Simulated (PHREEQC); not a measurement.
Part of a PHREEQC output (ion-association model, wateq4f.dat) (species under 1e-09 mol/kgw left out):

```
Initial solution 1.

-----------------------------Solution composition------------------------------

	Elements           Molality       Moles

	B                 7.200e-02   7.200e-02
	Cl                7.500e-02   7.500e-02
	Na                1.700e-03   1.700e-03
	S(6)              1.700e-03   1.700e-03
	Tma               7.500e-02   7.500e-02

----------------------------Description of solution----------------------------

                                       pH  =   2.873      Charge balance
                                       pe  =   4.000
                        Activity of water  =   0.996
                 Ionic strength (mol/kgw)  =   7.990e-02
                       Mass of water (kg)  =   1.000e+00
                 Total alkalinity (eq/kg)  =  -1.700e-03
                       Temperature (°C)  =  20.00
                  Electrical balance (eq)  =   2.187e-13
 Percent error, 100*(Cat-|An|)/(Cat+|An|)  =   0.00
                               Iterations  =   6
                                  Total H  = 1.112301e+02
                                  Total O  = 5.572902e+01

----------------------------Distribution of species----------------------------

                                               Log       Log       Log    mole V
   Species          Molality    Activity  Molality  Activity     Gamma  cm³/mol

   H+              1.605e-03   1.341e-03    -2.795    -2.873    -0.078      0.00
   H2O             5.551e+01   9.961e-01     1.744    -0.002     0.000     18.05
B             7.200e-02
   H3BO3           7.200e-02   7.334e-02    -1.143    -1.135     0.008     (0)
   H2BO3-          3.747e-08   2.868e-08    -7.426    -7.542    -0.116     (0)
Cl            7.500e-02
   Cl-             7.500e-02   5.865e-02    -1.125    -1.232    -0.107     (0)
Na            1.700e-03
   Na+             1.695e-03   1.351e-03    -2.771    -2.869    -0.098     (0)
   NaSO4-          5.272e-06   4.233e-06    -5.278    -5.373    -0.095     (0)
S(6)          1.700e-03
   SO4-2           1.599e-03   6.455e-04    -2.796    -3.190    -0.394     (0)
   HSO4-           9.541e-05   7.563e-05    -4.020    -4.121    -0.101     (0)
   NaSO4-          5.272e-06   4.233e-06    -5.278    -5.373    -0.095     (0)
Tma           7.500e-02
   Tma+            7.500e-02   5.899e-02    -1.125    -1.229    -0.104     (0)

------------------------------Saturation indices-------------------------------

  Phase               SI** log IAP   log K(293 K,   1 atm)

  H2(g)           -13.75    -16.87   -3.13  H2
  H2O(g)           -1.64     -0.00    1.64  H2O
  Halite           -5.67     -4.10    1.57  NaCl
  Mirabilite       -7.59     -8.95   -1.35  Na2SO4:10H2O
  O2(g)           -57.42    -60.28   -2.85  O2
  Thenardite       -8.76     -8.93   -0.17  Na2SO4

**For a gas, SI = log10(fugacity). Fugacity = pressure * phi / 1 atm.
  For ideal gases, phi = 1.
```

### Question
What share of the S does its main species hold, and what mean charge does dissolved S carry?

### Answer
SO4-2 holds 94 % of the S; over all its species the charge per S is -1.94.

No solid was allowed to form. Species that the database lacks are ignored. (CH3)4N+ isn't in the database: it is added as a free cation with an ion size of 4 Å. Rows of some solids may be left out of the saturation table. The pe isn't typed and stays at its default of 4, so the indices of metals, sulfur and redox gases mean little.
